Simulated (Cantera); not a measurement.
Cantera run:

```python
import numpy as np
import cantera as ct

gas_names = """
    F FO FO2 F2 F2O FS2F,fluorodisu H HF HOF HO2 HSO3F H2 H2F2 H2O H2O2 H2S H2SO4 H3F3 H4F4 H5F5 H6F6
    H7F7 O OH O2 O3 S SF SF2 SF3 SF4 SF5 SF6 SH SO SOF2 SO2 SO2F2 SO3 S2 S2F2,thiothiony S2O S8
""".split()
cond_names = """
    H2O(s) H2O(L) H2SO4(L) S(cr1) S(cr2) S(L)
""".split()


# ... load() reads the species with a 1 bar reference pressure and builds the phases ...
atoms = {
    'SF6': {'S': 1, 'F': 6},
    'O2': {'O': 2},
    'H2O': {'H': 2, 'O': 1},
}
top_T = {}  # K; cautious upper limits of use, not melting points


# ... equilibrate(T, P, feed) seeds the gas with the atoms and calls Mixture.equilibrate('TP', solver="vcs", rtol=1e-11, max_steps=5000) ...
results = []
feed = {'SF6': 1, 'O2': 0.14, 'H2O': 1.6}  # mol
T = 2473.15  # K
P = 13332.2  # Pa
mix = equilibrate(T, P, feed)
results.append((T, P, feed, dict(zip(mix.species_names, mix.species_moles))))
x = sorted(zip(gas.X, gas.species_names), reverse=True)
print(f"T = {T:g} K  P = {P:g} Pa  gas = {mix.phase_moles(0):.4g} mol")
print("   x: " + "  ".join(f"{s} {v:.3e}" for v, s in x if v > 0.001))
print("   condensed (mol): " + ("  ".join(f"{mix.phase(i).name} {mix.phase_moles(i):.4g}"
      for i in range(1, mix.n_phases) if mix.phase_moles(i) > 1e-12) or "none"))
```

Result:

```
T = 2473.15 K  P = 13332.2 Pa  gas = 7.014 mol
   x: HF 4.562e-01  F 3.936e-01  SO2 1.167e-01  SO 2.110e-02  O2 5.196e-03  O 2.503e-03  SF 1.576e-03  SF2 1.442e-03
   condensed (mol): none
```

These are equilibrium values from Cantera (NASA tables, ideal gas, pure condensed phases), not measurements of a reactor. The tables' values for SOF2, SF3 are old estimates; treat these amounts as uncertain.
